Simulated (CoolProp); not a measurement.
A single-stage vapour-compression cycle with the fluid: evaporating at 195.15 K (dew point), condensing at 260.15 K (bubble point), superheat 0 K, subcooling 0 K, compressor efficiency 0.8, no pressure losses. The same conditions are run with several fluids, on thermodynamics alone (safety and materials aside).

Values from CoolProp's reference Helmholtz-energy equation of state of each fluid (hydrogen chloride: Thol 2018; CHF3 (R23): Penoncello 2003; carbonyl sulfide: Lemmon 2006; CH3F (R41): Lemmon 2006; ethane: Bücker 2006; C2F6 (R116): Lemmon 2006).

**Question.** Rank hydrogen chloride, CHF3 (R23), carbonyl sulfide, CH3F (R41), ethane, C2F6 (R116) by cooling COP, highest first.

**Answer.** carbonyl sulfide (1.81), CH3F (R41) (1.69), ethane (1.66), hydrogen chloride (1.65), CHF3 (R23) (1.62), C2F6 (R116) (1.29)

| fluid | pressure ratio | discharge temperature (K) | refrigerating effect (kJ/kg) | volumetric capacity (kJ/m³) |
|---|---|---|---|---|
| hydrogen chloride | 12.2 | 444.1 | 322 | 1120 |
| CHF3 (R23) | 13.6 | 339.0 | 147 | 849 |
| carbonyl sulfide | 19.1 | 399.8 | 249 | 211 |
| CH3F (R41) | 13.6 | 385.7 | 344 | 780 |
| ethane | 9.91 | 321.1 | 296 | 1000 |
| C2F6 (R116) | 12.7 | 269.2 | 48.3 | 438 |
